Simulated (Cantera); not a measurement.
A freely propagating, adiabatic, planar premixed flame of C₂H₆ : O₂ : N₂ = 1 : 2.5 : 9.5 (molar parts), equivalence ratio 1.4, unburnt at 575 K and 0.582 atm; mixture-averaged transport, grid criteria slope 0.08 and curve 0.16, no radiation.

Detailed kinetics in Cantera: GRI-Mech 3.0 (53 species, 325 reactions). Burning velocities carry a grid error of a few per cent, more on coarse grids.

Task: What does this change do: C2H6 1 to 0.79 parts?

Result: 
```csv
quantity,before,after
laminar burning velocity,104 cm/s,140 cm/s
thermal thickness,0.559 mm,0.468 mm
peak x(C₂H),7.98e-6,4.72e-6
peak x(HO₂),0.000349,0.000294
peak x(HCO),7.33e-5,0.000113
```
